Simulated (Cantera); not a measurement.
Source: NASA polynomial tables (part measured, part estimated), evaluated in Cantera. Values are per mole of reaction as written; species without (g) are pure solids or liquids, kept so even where they would boil at 1 bar. TiN, TiC: taken at fixed stoichiometry.

C + TiN = TiC + N(g), with ΔH° = 626.2 kJ and ΔS° = 141.6 J/K at 300 K.

Q: How far is the shortcut ΔG° ≈ ΔH°(300 K) − T·ΔS°(300 K) from the full temperature-dependent value at 2000, 2050, 2100, 2150, 2200, 2250, 2300 K?

A: 
| T (K) | shortcut (kJ) | full (kJ) | difference (kJ) | difference in log10 K |
|---|---|---|---|---|
| 2000 | 343.0 | 337.8 | 5.3 | -0.14 |
| 2050 | 336.0 | 330.6 | 5.3 | -0.14 |
| 2100 | 328.9 | 323.5 | 5.4 | -0.13 |
| 2150 | 321.8 | 316.4 | 5.4 | -0.13 |
| 2200 | 314.7 | 309.3 | 5.5 | -0.13 |
| 2250 | 307.6 | 302.2 | 5.5 | -0.13 |
| 2300 | 300.6 | 295.0 | 5.5 | -0.13 |
The shortcut ignores the heat-capacity change of the reaction.
